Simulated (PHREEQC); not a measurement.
**Copper plating or etch bath (model solution)**

A solution holds 0.24 mol/kgw Cu(NO3)2, 0.026 mol/kgw HBF4 and 0.022 mol/kgw NaCl, at 20 °C. Closed to the air; pH follows from the charge balance.

The numbers come from PHREEQC with the ion-association model, wateq4f.dat.

Give the saturation index SI = log(IAP/K) of CuF2:2H2O (CuF2:2H2O), Tenorite (CuO), before anything precipitates. Which could form?

CuF2:2H2O -3.92; Tenorite -5.65. All of them are undersaturated. (pH 1.72.)

The ionic strength is past about 0.7 mol/kgw, beyond the range of this activity model, so the values are rough. Real BF4- forms and hydrolyses slowly; the run takes it at equilibrium.

A positive SI says that a solid can form, not how fast.
